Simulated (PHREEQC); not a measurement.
Model water analysis in mg/L, 36 °C, pH 5.8, pe 12.5:

```csv
constituent,mg/L
Na,0.0547
K,0.0909
Ca,0.179
Mg,0.0247
Cl,0.178
S(6) as SO4,0.0931
Alkalinity as HCO3,0.477
N(5) as NO3,0.000171
Br,0.00539
Ni,0.00518
Cu(2),0.000901
B,0.00143
```

Valence states are taken as typed.

Model: ion-association model, wateq4f.dat, run in PHREEQC.

### Question
Give the saturation index SI = log(IAP/K) of Cu(OH)2 (Cu(OH)2), Tenorite (CuO), before anything precipitates. Which could form?

### Answer
Cu(OH)2 -4.51; Tenorite -3.49. All of them are undersaturated. (pH 5.80.)

At this temperature some constants are extrapolated from 25 °C, and those without enthalpy data are left unchanged.

A positive SI says that a solid can form, not how fast.
